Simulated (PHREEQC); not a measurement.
PHREEQC input (ion-association model, phreeqc.dat):

```
SOLUTION 1
  temp 85
  units mmol/kgw
  pH 7 charge
  F 3.81
  Na 1.13
  Cl 0.92
END
```

Output (species under 1e-10 mol/kgw left out):

```
Initial solution 1.

-----------------------------Solution composition------------------------------

	Elements           Molality       Moles

	Cl                9.200e-04   9.200e-04
	F                 3.810e-03   3.810e-03
	Na                1.130e-03   1.130e-03

----------------------------Description of solution----------------------------

                                       pH  =   3.170      Charge balance
                                       pe  =   4.000
    Specific Conductance (µS/cm,  85°C)  = 1094
                        Density (g/cm³)  =   0.96869
                               Volume (L)  =   1.03246
                        Activity of water  =   1.000
                 Ionic strength (mol/kgw)  =   1.841e-03
                       Mass of water (kg)  =   1.000e+00
                 Total alkalinity (eq/kg)  =  -3.600e-03
                       Temperature (°C)  =  85.00
                  Electrical balance (eq)  =  -1.762e-17
 Percent error, 100*(Cat-|An|)/(Cat+|An|)  =  -0.00
                               Iterations  =   8
                                  Total H  = 1.110160e+02
                                  Total O  = 5.550622e+01

----------------------------Distribution of species----------------------------

                                               Log       Log       Log    mole V
   Species          Molality    Activity  Molality  Activity     Gamma  cm³/mol

   H+              7.114e-04   6.764e-04    -3.148    -3.170    -0.022      0.00
   OH-             4.999e-10   4.734e-10    -9.301    -9.325    -0.024     -4.90
   H2O             5.551e+01   9.999e-01     1.744    -0.000     0.000     18.60
Cl            9.200e-04
   Cl-             9.200e-04   8.715e-04    -3.036    -3.060    -0.024     17.12
F             3.810e-03
   HF              2.878e-03   2.879e-03    -2.541    -2.541     0.000     13.97
   F-              9.098e-04   8.617e-04    -3.041    -3.065    -0.024     -2.96
   HF2-            1.104e-05   1.046e-05    -4.957    -4.980    -0.023     22.13
   NaF             5.306e-07   5.309e-07    -6.275    -6.275     0.000      8.50
Na            1.130e-03
   Na+             1.129e-03   1.071e-03    -2.947    -2.970    -0.023      0.16
   NaF             5.306e-07   5.309e-07    -6.275    -6.275     0.000      8.50

------------------------------Saturation indices-------------------------------

  Phase               SI** log IAP   log K(358 K,   1 atm)

  H2(g)           -14.58    -17.71   -3.12  H2
  H2O(g)           -0.25     -0.00    0.25  H2O
  Halite           -7.64     -6.03    1.61  NaCl
  O2(g)           -37.74    -40.85   -3.11  O2

**For a gas, SI = log10(fugacity). Fugacity = pressure * phi / 1 atm.
  For ideal gases, phi = 1.
```

This is a speciation only: nothing precipitates in the calculation. Away from 25 °C the constants follow the database's enthalpies or fits; those with neither stay at their 25 °C values. Rows of some solids may be left out of the saturation table. The pe isn't typed and stays at its default of 4, so the indices of metals, sulfur and redox gases mean little. Solids whose constants lack an enthalpy keep their 25 °C log K in the table.
